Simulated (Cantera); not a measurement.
## Adiabatic ignition

An adiabatic, constant-pressure homogeneous reactor starts with C2H4 : O2 : N2 = 1 : 10 : 37.6 (molar parts), at 1650 K and 0.680 bar.

Detailed kinetics in Cantera: GRI-Mech 3.0 (53 species, 325 reactions). GRI-Mech 3.0 was tuned for natural gas; its chemistry of ethylene as a main component is partial and can be far from experiment.

```csv
t (s),T (K),x C2H4,x O2,x NO,x C2H,x O
4.00e-6,1650,0.0206,0.206,<1e-12,<1e-12,2.60e-8
1.13e-5,1650,0.0206,0.206,<1e-12,5.49e-12,3.62e-7
3.21e-5,1658,0.0181,0.203,3.61e-10,7.91e-8,0.000278
9.07e-5,2016,<1e-12,0.141,5.28e-6,<1e-12,0.0177
0.000257,2115,<1e-12,0.137,3.96e-5,<1e-12,0.0159
0.000727,2228,<1e-12,0.140,0.000148,<1e-12,0.00824
0.00206,2302,<1e-12,0.141,0.000394,<1e-12,0.00343
0.00583,2317,<1e-12,0.142,0.000870,<1e-12,0.00252
0.0165,2314,<1e-12,0.141,0.00208,<1e-12,0.00248
0.0467,2309,<1e-12,0.140,0.00495,<1e-12,0.00239
0.132,2300,<1e-12,0.137,0.00954,<1e-12,0.00225
0.374,2295,<1e-12,0.136,0.0122,<1e-12,0.00218
1.06,2295,<1e-12,0.136,0.0124,<1e-12,0.00217
3.00,2295,<1e-12,0.136,0.0124,<1e-12,0.00217
```
x: mole fraction; the columns are a selection and need not sum to one.

The time of steepest temperature rise is 42.6 µs, the temperature at 3.00 s is 2295 K and the equilibrium temperature is 2295 K. The x(C2H4) at 3.00 s comes out as <1e-12 (gas-phase equilibrium <1e-12) and the x(O2) at 3.00 s is 0.136 (gas-phase equilibrium 0.136). The x(NO) at 3.00 s comes out as 0.0124 (gas-phase equilibrium 0.0124).
